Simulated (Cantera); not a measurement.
What does this Cantera script print?

```python
import numpy as np
import cantera as ct

gas_names = [...]  # 113 gases of nasa_gas.yaml made of C, F, H, Si
cond_names = """
    C(gr) C6H6(L) C7H8(L) C8H18(L),n-octa Si(cr) Si(L) SiC(b)
""".split()


# ... load() reads the species with a 1 bar reference pressure and builds the phases ...
atoms = {
    'CH3F': {'C': 1, 'H': 3, 'F': 1},
    'Si': {'Si': 1},
    'H2': {'H': 2},
}
top_T = {'C(gr)': 4500, 'SiC(b)': 3050}  # K; cautious upper limits of use, not melting points


# ... equilibrate(T, P, feed) seeds the gas with the atoms and calls Mixture.equilibrate('TP', solver="gibbs", rtol=1e-10, max_steps=50000) ...
results = []
P = 290  # Pa
for T in [875, 1075, 1275, 1475, 1675, 1875, 2075, 2275, 2475, 2675, 2875, 3075, 3275, 3475]:
    for m in [0.12, 0.16, 0.2, 0.25, 0.32, 0.41, 0.53, 0.67, 0.86, 1.1, 1.4]:
        feed = {'CH3F': 1, 'Si': m, 'H2': 2}  # mol
        mix = equilibrate(T, P, feed)
        results.append((T, P, feed, dict(zip(mix.species_names, mix.species_moles))))

for T, P, feed, n in results:
    print(f"{T:7g} {feed['Si']:10.4g}  " + (" + ".join(c for c in cond_names if n.get(c, 0) > 1e-12) or "gas only"))
```

It prints:

```
    875       0.12  C(gr)
    875       0.16  C(gr)
    875        0.2  C(gr)
    875       0.25  C(gr)
    875       0.32  C(gr) + SiC(b)
    875       0.41  C(gr) + SiC(b)
    875       0.53  C(gr) + SiC(b)
    875       0.67  C(gr) + SiC(b)
    875       0.86  C(gr) + SiC(b)
    875        1.1  C(gr) + SiC(b)
    875        1.4  Si(cr) + SiC(b)
   1075       0.12  C(gr)
   1075       0.16  C(gr)
   1075        0.2  C(gr)
   1075       0.25  C(gr) + SiC(b)
   1075       0.32  C(gr) + SiC(b)
   1075       0.41  C(gr) + SiC(b)
   1075       0.53  C(gr) + SiC(b)
   1075       0.67  C(gr) + SiC(b)
   1075       0.86  C(gr) + SiC(b)
   1075        1.1  C(gr) + SiC(b)
   1075        1.4  Si(cr) + SiC(b)
   1275       0.12  C(gr)
   1275       0.16  C(gr)
   1275        0.2  C(gr)
   1275       0.25  C(gr) + SiC(b)
   1275       0.32  C(gr) + SiC(b)
   1275       0.41  C(gr) + SiC(b)
   1275       0.53  C(gr) + SiC(b)
   1275       0.67  C(gr) + SiC(b)
   1275       0.86  C(gr) + SiC(b)
   1275        1.1  C(gr) + SiC(b)
   1275        1.4  Si(cr) + SiC(b)
   1475       0.12  C(gr)
   1475       0.16  C(gr)
   1475        0.2  C(gr)
   1475       0.25  C(gr) + SiC(b)
   1475       0.32  C(gr) + SiC(b)
   1475       0.41  C(gr) + SiC(b)
   1475       0.53  C(gr) + SiC(b)
   1475       0.67  C(gr) + SiC(b)
   1475       0.86  C(gr) + SiC(b)
   1475        1.1  C(gr) + SiC(b)
   1475        1.4  Si(cr) + SiC(b)
   1675       0.12  C(gr)
   1675       0.16  C(gr)
   1675        0.2  C(gr)
   1675       0.25  C(gr) + SiC(b)
   1675       0.32  C(gr) + SiC(b)
   1675       0.41  C(gr) + SiC(b)
   1675       0.53  C(gr) + SiC(b)
   1675       0.67  C(gr) + SiC(b)
   1675       0.86  C(gr) + SiC(b)
   1675        1.1  C(gr) + SiC(b)
   1675        1.4  Si(cr) + SiC(b)
   1875       0.12  C(gr)
   1875       0.16  C(gr)
   1875        0.2  C(gr)
   1875       0.25  C(gr)
   1875       0.32  C(gr) + SiC(b)
   1875       0.41  C(gr) + SiC(b)
   1875       0.53  C(gr) + SiC(b)
   1875       0.67  C(gr) + SiC(b)
   1875       0.86  C(gr) + SiC(b)
   1875        1.1  C(gr) + SiC(b)
   1875        1.4  SiC(b)
   2075       0.12  C(gr)
   2075       0.16  C(gr)
   2075        0.2  C(gr)
   2075       0.25  C(gr)
   2075       0.32  C(gr) + SiC(b)
   2075       0.41  C(gr) + SiC(b)
   2075       0.53  C(gr) + SiC(b)
   2075       0.67  C(gr) + SiC(b)
   2075       0.86  C(gr) + SiC(b)
   2075        1.1  C(gr) + SiC(b)
   2075        1.4  SiC(b)
   2275       0.12  C(gr)
   2275       0.16  C(gr)
   2275        0.2  C(gr)
   2275       0.25  C(gr)
   2275       0.32  C(gr)
   2275       0.41  C(gr)
   2275       0.53  C(gr) + SiC(b)
   2275       0.67  C(gr) + SiC(b)
   2275       0.86  C(gr) + SiC(b)
   2275        1.1  C(gr) + SiC(b)
   2275        1.4  C(gr) + SiC(b)
   2475       0.12  C(gr)
   2475       0.16  C(gr)
   2475        0.2  C(gr)
   2475       0.25  C(gr)
   2475       0.32  C(gr)
   2475       0.41  C(gr)
   2475       0.53  C(gr)
   2475       0.67  C(gr)
   2475       0.86  C(gr)
   2475        1.1  C(gr)
   2475        1.4  C(gr)
   2675       0.12  C(gr)
   2675       0.16  C(gr)
   2675        0.2  C(gr)
   2675       0.25  C(gr)
   2675       0.32  C(gr)
   2675       0.41  C(gr)
   2675       0.53  C(gr)
   2675       0.67  C(gr)
   2675       0.86  C(gr)
   2675        1.1  C(gr)
   2675        1.4  C(gr)
   2875       0.12  C(gr)
   2875       0.16  C(gr)
   2875        0.2  C(gr)
   2875       0.25  C(gr)
   2875       0.32  C(gr)
   2875       0.41  gas only
   2875       0.53  gas only
   2875       0.67  gas only
   2875       0.86  gas only
   2875        1.1  gas only
   2875        1.4  gas only
   3075       0.12  gas only
   3075       0.16  gas only
   3075        0.2  gas only
   3075       0.25  gas only
   3075       0.32  gas only
   3075       0.41  gas only
   3075       0.53  gas only
   3075       0.67  gas only
   3075       0.86  gas only
   3075        1.1  gas only
   3075        1.4  gas only
   3275       0.12  gas only
   3275       0.16  gas only
   3275        0.2  gas only
   3275       0.25  gas only
   3275       0.32  gas only
   3275       0.41  gas only
   3275       0.53  gas only
   3275       0.67  gas only
   3275       0.86  gas only
   3275        1.1  gas only
   3275        1.4  gas only
   3475       0.12  gas only
   3475       0.16  gas only
   3475        0.2  gas only
   3475       0.25  gas only
   3475       0.32  gas only
   3475       0.41  gas only
   3475       0.53  gas only
   3475       0.67  gas only
   3475       0.86  gas only
   3475        1.1  gas only
   3475        1.4  gas only
```

Method: chemical equilibrium by Gibbs-energy minimisation in Cantera with the NASA 1993 tables (ideal gas, pure condensed phases). Mutual solubility and eutectic melting of coexisting phases are not modelled. The tables' values for SiF2, SiF3 are old estimates.
